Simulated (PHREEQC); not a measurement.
Part of a PHREEQC output (ion-association model, phreeqc.dat) (species under 1e-09 mol/kgw left out):

```
Initial solution 1.

-----------------------------Solution composition------------------------------

	Elements           Molality       Moles

	Cl                6.400e-04   6.400e-04
	Mg                6.300e-04   6.300e-04
	Na                3.200e-02   3.200e-02
	S(6)              1.631e-02   1.631e-02

----------------------------Description of solution----------------------------

                                       pH  =   7.091      Charge balance
                                       pe  =   4.000
    Specific Conductance (µS/cm,  25°C)  = 3274
                        Density (g/cm³)  =   0.99917
                               Volume (L)  =   1.00318
                        Activity of water  =   0.999
                 Ionic strength (mol/kgw)  =   4.691e-02
                       Mass of water (kg)  =   1.000e+00
                 Total alkalinity (eq/kg)  =   1.315e-17
                       Temperature (°C)  =  25.00
                  Electrical balance (eq)  =   7.256e-13
 Percent error, 100*(Cat-|An|)/(Cat+|An|)  =   0.00
                               Iterations  =   4
                                  Total H  = 1.110124e+02
                                  Total O  = 5.557146e+01

----------------------------Distribution of species----------------------------

                                               Log       Log       Log    mole V
   Species          Molality    Activity  Molality  Activity     Gamma  cm³/mol

   OH-             1.528e-07   1.246e-07    -6.816    -6.904    -0.088     -3.88
   H+              9.475e-08   8.114e-08    -7.023    -7.091    -0.067      0.00
   H2O             5.551e+01   9.992e-01     1.744    -0.000     0.000     18.07
Cl            6.400e-04
   Cl-             6.400e-04   5.238e-04    -3.194    -3.281    -0.087     18.25
Mg            6.300e-04
   Mg+2            3.497e-04   1.720e-04    -3.456    -3.764    -0.308    -21.33
   MgSO4           2.803e-04   2.833e-04    -3.552    -3.548     0.005      5.84
   MgOH+           9.151e-09   7.690e-09    -8.039    -8.114    -0.076     (0)
Na            3.200e-02
   Na+             3.092e-02   2.561e-02    -1.510    -1.592    -0.082     -1.22
   NaSO4-          1.084e-03   9.019e-04    -2.965    -3.045    -0.080     15.38
S(6)          1.631e-02
   SO4-2           1.495e-02   7.026e-03    -1.825    -2.153    -0.328     15.21
   NaSO4-          1.084e-03   9.019e-04    -2.965    -3.045    -0.080     15.38
   MgSO4           2.803e-04   2.833e-04    -3.552    -3.548     0.005      5.84
   HSO4-           6.720e-08   5.543e-08    -7.173    -7.256    -0.084     40.45

------------------------------Saturation indices-------------------------------

  Phase               SI** log IAP   log K(298 K,   1 atm)

  H2(g)           -22.23    -25.33   -3.10  H2
  H2O(g)           -1.50     -0.00    1.50  H2O
  Halite           -6.44     -4.87    1.57  NaCl
  O2(g)           -38.83    -41.72   -2.89  O2

**For a gas, SI = log10(fugacity). Fugacity = pressure * phi / 1 atm.
  For ideal gases, phi = 1.
```

What share of the Mg does its main species hold, and what mean charge does dissolved Mg carry?

Mg+2 holds 56 % of the Mg; over all its species the charge per Mg is 1.11.

Precipitation was switched off in this run. Rows of some solids may be left out of the saturation table. The pe isn't typed and stays at its default of 4, so the indices of metals, sulfur and redox gases mean little.
